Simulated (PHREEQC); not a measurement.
Part of a PHREEQC output (ion-association model, wateq4f.dat) (species under 1e-09 mol/kgw left out):

```
Initial solution 1.

-----------------------------Solution composition------------------------------

	Elements           Molality       Moles

	Al                5.600e-03   5.600e-03
	Cl                2.568e-01   2.568e-01
	Cu(2)             2.000e-02   2.000e-02

----------------------------Description of solution----------------------------

                                       pH  =   0.809      Charge balance
                                       pe  =   4.000
                        Activity of water  =   0.992
                 Ionic strength (mol/kgw)  =   2.758e-01
                       Mass of water (kg)  =   1.000e+00
                 Total alkalinity (eq/kg)  =  -2.000e-01
                       Temperature (°C)  =  55.00
                  Electrical balance (eq)  =   2.340e-11
 Percent error, 100*(Cat-|An|)/(Cat+|An|)  =   0.00
                               Iterations  =  15
                                  Total H  = 1.112124e+02
                                  Total O  = 5.550622e+01

----------------------------Distribution of species----------------------------

                                               Log       Log       Log    mole V
   Species          Molality    Activity  Molality  Activity     Gamma  cm³/mol

   H+              2.000e-01   1.552e-01    -0.699    -0.809    -0.110      0.00
   H2O             5.551e+01   9.920e-01     1.744    -0.004     0.000     18.28
Al            5.600e-03
   Al+3            5.599e-03   5.719e-04    -2.252    -3.243    -0.991     (0)
   AlOH+2          8.725e-07   2.279e-07    -6.059    -6.642    -0.583     (0)
Cl            2.568e-01
   Cl-             2.476e-01   1.667e-01    -0.606    -0.778    -0.172     (0)
   CuCl+           7.984e-03   5.438e-03    -2.098    -2.265    -0.167     (0)
   CuCl2           6.136e-04   6.538e-04    -3.212    -3.185     0.028     (0)
   CuCl3-          9.204e-07   6.269e-07    -6.036    -6.203    -0.167     (0)
   CuCl4-2         3.964e-09   9.847e-10    -8.402    -9.007    -0.605     (0)
Cu(2)         2.000e-02
   Cu+2            1.140e-02   3.190e-03    -1.943    -2.496    -0.553     (0)
   CuCl+           7.984e-03   5.438e-03    -2.098    -2.265    -0.167     (0)
   CuCl2           6.136e-04   6.538e-04    -3.212    -3.185     0.028     (0)
   CuCl3-          9.204e-07   6.269e-07    -6.036    -6.203    -0.167     (0)
   CuCl4-2         3.964e-09   9.847e-10    -8.402    -9.007    -0.605     (0)

------------------------------Saturation indices-------------------------------

  Phase               SI** log IAP   log K(328 K,   1 atm)

  Al(OH)3(a)       -9.85     -0.83    9.02  Al(OH)3
  Atacamite        -9.44     -3.35    6.09  Cu2(OH)3Cl
  Boehmite         -7.52     -0.82    6.70  AlOOH
  Cu(OH)2          -8.50     -0.89    7.62  Cu(OH)2
  Diaspore         -6.05     -0.82    5.23  AlOOH
  Gibbsite         -7.41     -0.83    6.58  Al(OH)3
  H2(g)            -9.62    -12.89   -3.27  H2
  H2O(g)           -0.81     -0.00    0.80  H2O
  Melanothallite   -6.96     -4.05    2.90  CuCl2
  O2(g)           -54.77    -57.82   -3.05  O2
  Tenorite         -7.48     -0.88    6.60  CuO

**For a gas, SI = log10(fugacity). Fugacity = pressure * phi / 1 atm.
  For ideal gases, phi = 1.
```

### Question
What share of the Cu does its main species hold, and what mean charge does dissolved Cu carry?

### Answer
Cu+2 holds 57 % of the Cu; over all its species the charge per Cu is 1.54.

Precipitation was switched off in this run. Away from 25 °C the constants follow the database's enthalpies or fits; those with neither stay at their 25 °C values. Rows of some solids may be left out of the saturation table. The pe isn't typed and stays at its default of 4, so the indices of metals, sulfur and redox gases mean little. Solids whose constants lack an enthalpy keep their 25 °C log K in the table.
